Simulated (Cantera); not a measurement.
A Cantera script and what it prints.

```python
import numpy as np
import cantera as ct

gas_names = """
    C CCL CCL2 CCL3 CCL4 CH CHCL CHCL3 CH2 CH2CL2 CH3 CH3CL CH4 C2 C2CL2 C2CL4 C2CL6 C2H C2HCL
    C2H2,acetylene C2H2,vinylidene C2H3,vinyl C2H4 C2H5 C2H6 C3 C3H3,propargyl C3H4,allene C3H4,propyne
    C3H4,cyclo- C3H5,allyl C3H6,propylene C3H6,cyclo- C3H7,n-propyl C3H7,i-propyl C3H8 C4 C4H2
    C4H4,1,3-cyclo- C4H6,butadiene C4H6,2-butyne C4H6,cyclo- C4H8,1-butene C4H8,cis2-buten
    C4H8,tr2-butene C4H8,isobutene C4H8,cyclo- C4H9,n-butyl C4H9,i-butyl C4H9,s-butyl C4H9,t-butyl
    C4H10,isobutane C4H10,n-butane C5 C5H6,1,3cyclo- C5H8,cyclo- C5H10,1-pentene C5H10,cyclo-
    C5H11,pentyl C5H11,t-pentyl C5H12,n-pentane C5H12,i-pentane CH3C(CH3)2CH3 C6H2 C6H5,phenyl C6H6
    C6H10,cyclo- C6H12,1-hexene C6H12,cyclo- C6H13,n-hexyl C7H7,benzyl C7H8 C7H14,1-heptene
    C7H15,n-heptyl C7H16,n-heptane C8H8,styrene C8H10,ethylbenz C8H16,1-octene C8H17,n-octyl
    C8H18,isooctane C8H18,n-octane C9H19,n-nonyl C10H8,naphthale C10H21,n-decyl C12H9,o-bipheny
    C12H10,bipheny CL CL2 H HCL H2 Si SiC SiC2 SiC4H12 SiCL SiCL2 SiCL3 SiCL4 SiH SiHCL3 SiH2 SiH2CL2
    SiH3 SiH3CL SiH4 Si2 Si2C Si3
""".split()
cond_names = """
    C(gr) C6H6(L) C7H8(L) C8H18(L),n-octa Si(cr) Si(L) SiC(b)
""".split()


def load(file, names, dense=False):
    # The tables refer to 1 bar. Condensed volumes are neglected.
    table = {s.name: s for s in ct.Species.list_from_file(file)}
    out = []
    for n in names:
        d = dict(table[n].input_data)
        d["thermo"] = dict(d["thermo"], **{"reference-pressure": 1e5})
        if dense:
            d["equation-of-state"] = {"model": "constant-volume", "density": "1e6 g/cm^3"}
        out.append(ct.Species.from_dict(d))
    return out


gas = ct.Solution(thermo="ideal-gas", species=load("nasa_gas.yaml", gas_names))
cond = {s.name: ct.Solution(thermo="fixed-stoichiometry", species=[s], name=s.name)
        for s in load("nasa_condensed.yaml", cond_names, dense=True)}
atoms = {
    'CH3SiH3': {'C': 1, 'H': 6, 'Si': 1},
    'HCl': {'H': 1, 'CL': 1},
    'H2': {'H': 2},
}
top_T = {'C(gr)': 4500, 'SiC(b)': 3050}  # K; cautious upper limits of use, not melting points


def equilibrate(T, P, feed):
    n = {}
    for name, mol in feed.items():
        for a, k in atoms[name].items():
            n[a] = n.get(a, 0.0) + k * mol
    gas.TPX = T, P, n
    mass = sum(n.values()) * gas.mean_molecular_weight
    gas.equilibrate("TP")
    valid = [c for c in cond.values() if c.min_temp <= T <= top_T.get(c.name, c.max_temp)]
    mix = ct.Mixture([(gas, mass / gas.mean_molecular_weight)] + [(c, 0.0) for c in valid])
    mix.T, mix.P = T, P
    mix.equilibrate("TP", solver="vcs", rtol=1e-11, max_steps=5000)
    return mix


results = []
feed = {'CH3SiH3': 1, 'HCl': 0.39, 'H2': 3.3}  # mol
P = 133.322  # Pa
for T in [1825, 1900, 1975, 2050, 2125, 2200, 2275, 2350, 2425]:
    mix = equilibrate(T, P, feed)
    results.append((T, P, feed, dict(zip(mix.species_names, mix.species_moles))))

top = {s: max(r[3][s] / sum(r[3][g] for g in gas_names) for r in results) for s in gas_names}
cols = sorted((s for s in top if top[s] > 0.001), key=lambda s: -top[s])[:8]
seen = [c for c in cond_names if any(r[3].get(c, 0) > 1e-12 for r in results)]
print("log10 of partial pressures in bar; condensed amounts in mol")
print(f"{'T/K':>10s}" + "".join(f"{s[:9]:>10s}" for s in cols + seen))
for T, P, feed, n in results:
    ng = sum(n[g] for g in gas_names)
    print(f"{T:10.4g}" + "".join(f"{np.log10(max(n[s] / ng * P / 1e5, 1e-99)):10.3f}" for s in cols)
          + "".join(f"{n.get(c, 0):10.4g}" for c in seen))
```

Output:

```
log10 of partial pressures in bar; condensed amounts in mol
       T/K        H2         H        Si       HCL      SiC2        CL      Si2C C2H2,acet     C(gr)    SiC(b)
      1825    -2.906    -4.809    -6.908    -4.121    -8.689    -6.141    -8.825    -6.582         0    0.9973
      1900    -2.911    -4.556    -6.329    -4.127    -7.926    -5.895    -8.086    -6.329 0.0002392    0.9948
      1975    -2.918    -4.323    -5.792    -4.138    -7.226    -5.669    -7.401    -6.106  0.003711    0.9874
      2050    -2.930    -4.109    -5.295    -4.154    -6.579    -5.464    -6.767    -5.904   0.01804    0.9653
      2125    -2.951    -3.915    -4.833    -4.181    -5.978    -5.280    -6.180    -5.726   0.06414    0.9009
      2200    -2.985    -3.742    -4.403    -4.225    -5.420    -5.120    -5.634    -5.577    0.1968    0.7174
      2275    -3.049    -3.596    -4.001    -4.302    -4.899    -4.990    -5.126    -5.469     0.567    0.1872
      2350    -3.109    -3.458    -3.930    -4.366    -4.717    -4.860    -5.259    -5.367    0.6492         0
      2425    -3.174    -3.334    -3.952    -4.438    -4.635    -4.746    -5.561    -5.281    0.5744         0
```

Method: chemical equilibrium by Gibbs-energy minimisation in Cantera with the NASA 1993 tables (ideal gas, pure condensed phases). The feed counts by its element totals alone. The tables' values for SiCl are old estimates; treat these amounts as uncertain. Gases not in the tables: Si2H6 and higher silanes.
